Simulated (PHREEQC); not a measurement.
Dissolve 77 mmol/kgw H2SO4, 0.1 mmol/kgw FeCl3 and 77 mmol/kgw KCl at 64 °C. Closed to the air; pH follows from the charge balance.

The numbers come from PHREEQC with the ion-association model, phreeqc.dat.

Question: Give the saturation index SI = log(IAP/K) of Sylvite (KCl), Goethite (FeOOH), before anything precipitates. Which could form?

Answer: Sylvite -3.61; Goethite -0.55. All of them are undersaturated. (pH 1.15.)

Away from 25 °C the constants follow the database's enthalpies or fits; those with neither stay at their 25 °C values.

A positive SI says that a solid can form, not how fast.
